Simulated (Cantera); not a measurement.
Source: NASA polynomial tables (part measured, part estimated), evaluated in Cantera. Values are per mole of reaction as written; species without (g) are pure solids or liquids, kept so even where they would boil at 1 bar.

4 Cr + 2 NH₃(g) + 2 O₃(g) ⇌ 2 Cr₂N + 3 H₂O₂(g), with ΔH° = -851.7 kJ and ΔS° = -124.5 J/K at 300 K.

Problem. How far is the shortcut ΔG° ≈ ΔH°(300 K) − T·ΔS°(300 K) from the full temperature-dependent value at 1423, 1473, 1523, 1573, 1623, 1673, 1723, 1773, 1823, 1873 K?

Solution. 
| T (K) | shortcut (kJ) | full (kJ) | difference (kJ) | difference in log10 K |
|---|---|---|---|---|
| 1423 | -674.5 | -694.0 | 19.5 | -0.71 |
| 1473 | -668.3 | -689.1 | 20.8 | -0.74 |
| 1523 | -662.0 | -684.2 | 22.1 | -0.76 |
| 1573 | -655.8 | -679.3 | 23.5 | -0.78 |
| 1623 | -649.6 | -674.4 | 24.8 | -0.80 |
| 1673 | -643.4 | -669.5 | 26.2 | -0.82 |
| 1723 | -637.1 | -664.6 | 27.5 | -0.83 |
| 1773 | -630.9 | -659.7 | 28.8 | -0.85 |
| 1823 | -624.7 | -654.8 | 30.1 | -0.86 |
| 1873 | -618.5 | -649.8 | 31.3 | -0.87 |
The shortcut ignores the heat-capacity change of the reaction.
